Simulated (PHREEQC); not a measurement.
PHREEQC input (Pitzer model, pitzer.dat):

```
SOLUTION 1
  temp 25
  units mmol/kgw
  pH 7 charge
  S(6) 1.938
  Ca 0.065
  Na 3.6
  Mg 0.073
END
```

Output (species under 1e-12 mol/kgw left out):

```
Initial solution 1.

-----------------------------Solution composition------------------------------

	Elements           Molality       Moles

	Ca                6.500e-05   6.500e-05
	Mg                7.300e-05   7.300e-05
	Na                3.600e-03   3.600e-03
	S(6)              1.938e-03   1.938e-03

----------------------------Description of solution----------------------------

                                       pH  =   7.024      Charge balance
                                       pe  =   4.000
    Specific Conductance (µS/cm,  25°C)  = 462
                        Density (g/cm³)  =   0.99730
                               Volume (L)  =   1.00299
                        Activity of water  =   1.000
                 Ionic strength (mol/kgw)  =   5.952e-03
                       Mass of water (kg)  =   1.000e+00
                 Total alkalinity (eq/kg)  =   1.990e-19
                       Temperature (°C)  =  25.00
                  Electrical balance (eq)  =  -3.673e-15
 Percent error, 100*(Cat-|An|)/(Cat+|An|)  =  -0.00
                               Iterations  =   5
                         Gamma iterations  =   2
                      Osmotic coefficient  =   0.94260
                         Density of water  =   0.99704
                                  Total H  = 1.110124e+02
                                  Total O  = 5.551397e+01

----------------------------Distribution of species----------------------------

                                                    MacInnes  MacInnes
                                MacInnes       Log       Log       Log    mole V
   Species          Molality    Activity  Molality  Activity     Gamma  cm³/mol

   OH-             1.163e-07   1.069e-07    -6.935    -6.971    -0.036     -4.06
   H+              1.035e-07   9.465e-08    -6.985    -7.024    -0.039      0.00
   H2O             5.551e+01   9.999e-01     1.744    -0.000     0.000     18.07
Ca            6.500e-05
   Ca+2            6.500e-05   4.055e-05    -4.187    -4.392    -0.205    -17.99
Mg            7.300e-05
   Mg+2            7.300e-05   4.823e-05    -4.137    -4.317    -0.180    -21.68
   MgOH+           8.655e-10   7.910e-10    -9.063    -9.102    -0.039     (0)
Na            3.600e-03
   Na+             3.600e-03   3.302e-03    -2.444    -2.481    -0.038     -1.41
S(6)          1.938e-03
   SO4-2           1.938e-03   1.392e-03    -2.713    -2.856    -0.144     14.60
   HSO4-           1.362e-08   1.255e-08    -7.866    -7.901    -0.036     40.32

------------------------------Saturation indices-------------------------------

  Phase               SI** log IAP   log K(298 K,   1 atm)

  Brucite          -7.38    -18.26  -10.88  Mg(OH)2
  Epsomite         -5.33     -7.17   -1.85  MgSO4:7H2O
  Glauberite       -9.72    -15.07   -5.35  Na2Ca(SO4)2
  Gypsum           -2.65     -7.25   -4.60  CaSO4:2H2O
  H2O(g)           -1.50     -0.00    1.50  H2O
  Hexahydrite      -5.61     -7.17   -1.57  MgSO4:6H2O
  Kieserite        -6.91     -7.17   -0.27  MgSO4:H2O
  Leonhardite      -6.29     -7.17   -0.89  MgSO4:4H2O
  Mirabilite       -6.58     -7.82   -1.24  Na2SO4:10H2O
  Pentahydrite     -5.89     -7.17   -1.28  MgSO4:5H2O
  Portlandite     -13.14    -18.33   -5.19  Ca(OH)2
  Thenardite       -7.52     -7.82   -0.30  Na2SO4

**For a gas, SI = log10(fugacity). Fugacity = pressure * phi / 1 atm.
  For ideal gases, phi = 1.
```

Precipitation was switched off in this run. Rows of some solids may be left out of the saturation table. The pe isn't typed and stays at its default of 4, so the indices of metals, sulfur and redox gases mean little.
